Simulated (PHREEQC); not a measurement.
**Hard or scaling water**

Dissolve 0.17 mol/kgw BaCl2 and 0.00047 mol/kgw Na2SO4 at 65 °C. Closed to the air; pH follows from the charge balance.

The numbers come from PHREEQC with the ion-association model, phreeqc.dat.

| Item | Result |
|---|---|
| ionic strength | 0.510 mol/kgw |
| activity of water | 0.991 |
| specific conductance | 58100 µS/cm |
| density | 1.011 g/cm³ |

```csv
species,molality,activity,log γ
Cl-,0.340,0.213,-0.202
Ba+2,0.170,0.0318,-0.727
Na+,0.000940,0.000654,-0.158
BaSO4,0.000339,0.000381,0.051
SO4-2,0.000131,2.39e-5,-0.738
H+,5.22e-7,3.91e-7,-0.125
OH-,5.21e-7,3.18e-7,-0.214
NaSO4-,1.46e-7,9.80e-8,-0.172
BaOH+,4.12e-9,2.73e-9,-0.179
HSO4-,3.43e-9,2.45e-9,-0.145
```

No solid was allowed to form. Examples of supersaturated solids here: Barite. Others may be too. Away from 25 °C the constants follow the database's enthalpies or fits; those with neither stay at their 25 °C values.
